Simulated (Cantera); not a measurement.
Cantera run:

```python
import numpy as np
import cantera as ct

gas_names = """
    C CH CH2 CH3 CH2OH CH3O CH4 CH3OH CN CO CO2 COOH C2 C2H CHCO,ketyl C2H2,acetylene C2H2,vinylidene
    CH2CO,ketene C2H3,vinyl CH3CN CH3CO,acetyl C2H4 C2H4O,ethylen CH3CHO,ethanal CH3COOH (HCOOH)2 C2H5
    C2H6 CH3OCH3 C2H5OH CCN CNC C2N2 C2O C3 C3H3,propargyl C3H4,allene C3H4,propyne C3H4,cyclo-
    C3H5,allyl C3H6,propylene C3H6,cyclo- C3H6O C3H7,n-propyl C3H7,i-propyl C3H8 C3H8O,1propanol
    C3H8O,2propanol C3O2 C4 C4H2 C4H4,1,3-cyclo- C4H6,butadiene C4H6,2-butyne C4H6,cyclo- C4H8,1-butene
    C4H8,cis2-buten C4H8,tr2-butene C4H8,isobutene C4H8,cyclo- (CH3COOH)2 C4H9,n-butyl C4H9,i-butyl
    C4H9,s-butyl C4H9,t-butyl C4H10,isobutane C4H10,n-butane C4N2 C5 C5H6,1,3cyclo- C5H8,cyclo-
    C5H10,1-pentene C5H10,cyclo- C5H11,pentyl C5H11,t-pentyl C5H12,n-pentane C5H12,i-pentane
    CH3C(CH3)2CH3 C6H2 C6H5,phenyl C6H5O,phenoxy C6H6 C6H5OH,phenol C6H10,cyclo- C6H12,1-hexene
    C6H12,cyclo- C6H13,n-hexyl C7H7,benzyl C7H8 C7H8O,cresol C7H14,1-heptene C7H15,n-heptyl
    C7H16,n-heptane C8H8,styrene C8H10,ethylbenz C8H16,1-octene C8H17,n-octyl C8H18,isooctane
    C8H18,n-octane C9H19,n-nonyl C10H8,naphthale C10H21,n-decyl C12H9,o-bipheny C12H10,bipheny H HCN HCO
    HCCN HNC HNCO HNO HNO2 HNO3 HO2 H2 HCHO,formaldehy HCOOH H2O H2O2 N NCO NH NH2 NH3 NH2OH NO NO2 NO3
    N2 N2H2 N2H4 N2O O OH O2 O3 Si SiC SiC2 SiC4H12 SiH SiH2 SiH3 SiH4 SiN SiO SiO2 Si2 Si2C Si2N Si3
""".split()
cond_names = """
    C(gr) C6H6(L) C7H8(L) C8H18(L),n-octa H2O(s) H2O(L) Si(cr) Si(L) SiC(b) SiO2(Lqz) SiO2(hqz) SiO2(L)
    Si2N2O(s) Si3N4(a)
""".split()


def load(file, names, dense=False):
    # The tables refer to 1 bar. Condensed volumes are neglected.
    table = {s.name: s for s in ct.Species.list_from_file(file)}
    out = []
    for n in names:
        d = dict(table[n].input_data)
        d["thermo"] = dict(d["thermo"], **{"reference-pressure": 1e5})
        if dense:
            d["equation-of-state"] = {"model": "constant-volume", "density": "1e6 g/cm^3"}
        out.append(ct.Species.from_dict(d))
    return out


gas = ct.Solution(thermo="ideal-gas", species=load("nasa_gas.yaml", gas_names))
cond = {s.name: ct.Solution(thermo="fixed-stoichiometry", species=[s], name=s.name)
        for s in load("nasa_condensed.yaml", cond_names, dense=True)}
atoms = {
    'TEOS': {'Si': 1, 'C': 8, 'H': 20, 'O': 4},
    'NO': {'N': 1, 'O': 1},
    'N2': {'N': 2},
}
top_T = {'C(gr)': 4500, 'SiC(b)': 3050, 'Si2N2O(s)': 2100, 'Si3N4(a)': 2400}  # K; cautious upper limits of use, not melting points


def equilibrate(T, P, feed):
    n = {}
    for name, mol in feed.items():
        for a, k in atoms[name].items():
            n[a] = n.get(a, 0.0) + k * mol
    gas.TPX = T, P, n
    mass = sum(n.values()) * gas.mean_molecular_weight
    gas.equilibrate("TP")
    valid = [c for c in cond.values() if c.min_temp <= T <= top_T.get(c.name, c.max_temp)]
    mix = ct.Mixture([(gas, mass / gas.mean_molecular_weight)] + [(c, 0.0) for c in valid])
    mix.T, mix.P = T, P
    mix.equilibrate("TP", solver="vcs", rtol=1e-11, max_steps=5000)
    return mix


results = []
feed = {'TEOS': 1, 'NO': 4, 'N2': 1.8}  # mol
for P in [5, 17, 59, 210, 710, 2400, 8400, 29000, 100000]:
    for T in [1673, 1698, 1723, 1748, 1773, 1798, 1823, 1848, 1873, 1898, 1923, 1948, 1973, 1998]:
        mix = equilibrate(T, P, feed)
        results.append((T, P, feed, dict(zip(mix.species_names, mix.species_moles))))

for T, P, feed, n in results:
    print(f"{T:7g} {P:10.4g}  " + (" + ".join(c for c in cond_names if n.get(c, 0) > 1e-12) or "gas only"))
```

It prints:

```
   1673          5  SiC(b)
   1698          5  SiC(b)
   1723          5  SiC(b)
   1748          5  SiC(b)
   1773          5  SiC(b)
   1798          5  SiC(b)
   1823          5  SiC(b)
   1848          5  SiC(b)
   1873          5  SiC(b)
   1898          5  SiC(b)
   1923          5  SiC(b)
   1948          5  SiC(b)
   1973          5  gas only
   1998          5  gas only
   1673         17  SiC(b)
   1698         17  SiC(b)
   1723         17  SiC(b)
   1748         17  SiC(b)
   1773         17  SiC(b)
   1798         17  SiC(b)
   1823         17  SiC(b)
   1848         17  SiC(b)
   1873         17  SiC(b)
   1898         17  SiC(b)
   1923         17  SiC(b)
   1948         17  SiC(b)
   1973         17  SiC(b)
   1998         17  SiC(b)
   1673         59  SiC(b)
   1698         59  SiC(b)
   1723         59  SiC(b)
   1748         59  SiC(b)
   1773         59  SiC(b)
   1798         59  SiC(b)
   1823         59  SiC(b)
   1848         59  SiC(b)
   1873         59  SiC(b)
   1898         59  SiC(b)
   1923         59  SiC(b)
   1948         59  SiC(b)
   1973         59  SiC(b)
   1998         59  SiC(b)
   1673        210  SiC(b)
   1698        210  SiC(b)
   1723        210  SiC(b)
   1748        210  SiC(b)
   1773        210  SiC(b)
   1798        210  SiC(b)
   1823        210  SiC(b)
   1848        210  SiC(b)
   1873        210  SiC(b)
   1898        210  SiC(b)
   1923        210  SiC(b)
   1948        210  SiC(b)
   1973        210  SiC(b)
   1998        210  SiC(b)
   1673        710  SiC(b)
   1698        710  SiC(b)
   1723        710  SiC(b)
   1748        710  SiC(b)
   1773        710  SiC(b)
   1798        710  SiC(b)
   1823        710  SiC(b)
   1848        710  SiC(b)
   1873        710  SiC(b)
   1898        710  SiC(b)
   1923        710  SiC(b)
   1948        710  SiC(b)
   1973        710  SiC(b)
   1998        710  SiC(b)
   1673       2400  SiC(b) + Si2N2O(s)
   1698       2400  SiC(b) + Si2N2O(s)
   1723       2400  SiC(b)
   1748       2400  SiC(b)
   1773       2400  SiC(b)
   1798       2400  SiC(b)
   1823       2400  SiC(b)
   1848       2400  SiC(b)
   1873       2400  SiC(b)
   1898       2400  SiC(b)
   1923       2400  SiC(b)
   1948       2400  SiC(b)
   1973       2400  SiC(b)
   1998       2400  SiC(b)
   1673       8400  SiC(b) + Si2N2O(s)
   1698       8400  SiC(b) + Si2N2O(s)
   1723       8400  SiC(b) + Si2N2O(s)
   1748       8400  SiC(b) + Si2N2O(s)
   1773       8400  SiC(b) + Si2N2O(s)
   1798       8400  SiC(b)
   1823       8400  SiC(b)
   1848       8400  SiC(b)
   1873       8400  SiC(b)
   1898       8400  SiC(b)
   1923       8400  SiC(b)
   1948       8400  SiC(b)
   1973       8400  SiC(b)
   1998       8400  SiC(b)
   1673    2.9e+04  C(gr) + Si2N2O(s)
   1698    2.9e+04  C(gr) + Si2N2O(s)
   1723    2.9e+04  C(gr) + Si2N2O(s)
   1748    2.9e+04  SiC(b) + Si2N2O(s)
   1773    2.9e+04  SiC(b) + Si2N2O(s)
   1798    2.9e+04  SiC(b) + Si2N2O(s)
   1823    2.9e+04  SiC(b) + Si2N2O(s)
   1848    2.9e+04  SiC(b) + Si2N2O(s)
   1873    2.9e+04  SiC(b) + Si2N2O(s)
   1898    2.9e+04  SiC(b)
   1923    2.9e+04  SiC(b)
   1948    2.9e+04  SiC(b)
   1973    2.9e+04  SiC(b)
   1998    2.9e+04  SiC(b)
   1673      1e+05  C(gr) + Si2N2O(s)
   1698      1e+05  C(gr) + Si2N2O(s)
   1723      1e+05  C(gr) + Si2N2O(s)
   1748      1e+05  C(gr) + Si2N2O(s)
   1773      1e+05  C(gr) + Si2N2O(s)
   1798      1e+05  C(gr) + Si2N2O(s)
   1823      1e+05  C(gr) + Si2N2O(s)
   1848      1e+05  SiC(b) + Si2N2O(s)
   1873      1e+05  SiC(b) + Si2N2O(s)
   1898      1e+05  SiC(b) + Si2N2O(s)
   1923      1e+05  SiC(b) + Si2N2O(s)
   1948      1e+05  SiC(b) + Si2N2O(s)
   1973      1e+05  SiC(b) + Si2N2O(s)
   1998      1e+05  SiC(b)
```

Method: chemical equilibrium by Gibbs-energy minimisation in Cantera with the NASA 1993 tables (ideal gas, pure condensed phases). The feed counts by its element totals alone. Mutual solubility and eutectic melting of coexisting phases are not modelled.
